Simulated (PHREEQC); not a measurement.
Arsenic or selenium liquor (model solution)

Dissolve 0.0035 mol H3AsO4, 3e-05 mol NaOH and 0.1 mol NaCl per kg of water at 72 °C. It is in equilibrium with CO2 at log p = -2 (atm). Otherwise closed; pH follows from the charge balance.

All values are PHREEQC results (ion-association model, wateq4f.dat), not measurements.

The pH comes out as 2.71 and the ionic strength comes out as 0.102 mol/kgw. The total alkalinity is -3.47 meq/kg.

```
species  molality  activity   log γ
-------  --------  --------  ------
Cl-         0.100    0.0743  -0.129
Na+         0.100    0.0763  -0.118
H2AsO4-   0.00245   0.00186  -0.119
H+        0.00242   0.00196  -0.091
H3AsO4    0.00105   0.00108   0.010
CO2      0.000136  0.000139   0.010
```

Precipitation was switched off in this run. At this temperature some constants are extrapolated from 25 °C, and those without enthalpy data are left unchanged.
